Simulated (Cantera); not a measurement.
A perfectly stirred reactor is fed with 3.22 % C₂H₆, 20.3 % O₂, 76.5 % N₂, equivalence ratio 0.55, at 1.28 atm; it is adiabatic with a 575 K inlet, and is followed from long to short residence time, starting on the burning branch (τ in s: 0.28, 0.12, 0.055, 0.024, 0.011, 0.0048, 0.0022, 0.00096, 0.00043, 0.00019, 8.5e-05, 3.8e-05, 1.7e-05).

Computed with Cantera and GRI-Mech 3.0 (53 species, 325 reactions).

**Question.** Predict: blow-out, bracketed by the residence times tried; x(C₂H₆) at τ = 0.280 s; x(O₂) at τ = 0.280 s; x(NO) at τ = 0.280 s; x(C₂H₄) at τ = 0.280 s; x(OH) at τ = 0.280 s; x(C₂H₆) at τ = 2.20 ms; x(O₂) at τ = 2.20 ms; x(NO) at τ = 2.20 ms; x(C₂H₄) at τ = 2.20 ms; x(OH) at τ = 2.20 ms.

**Answer.** 
```
Item                                                                            Value
------------------------------------------------  -----------------------------------
blow-out, bracketed by the residence times tried  burning at 0.190 ms, out at 85.0 µs
x(C₂H₆) at τ = 0.280 s                                                        4.23e-7
x(O₂) at τ = 0.280 s                                                           0.0888
x(NO) at τ = 0.280 s                                                          4.84e-5
x(C₂H₄) at τ = 0.280 s                                                        1.36e-6
x(OH) at τ = 0.280 s                                                         0.000915
x(C₂H₆) at τ = 2.20 ms                                                        1.30e-5
x(O₂) at τ = 2.20 ms                                                           0.0896
x(NO) at τ = 2.20 ms                                                          1.11e-5
x(C₂H₄) at τ = 2.20 ms                                                        1.87e-5
x(OH) at τ = 2.20 ms                                                          0.00321
```
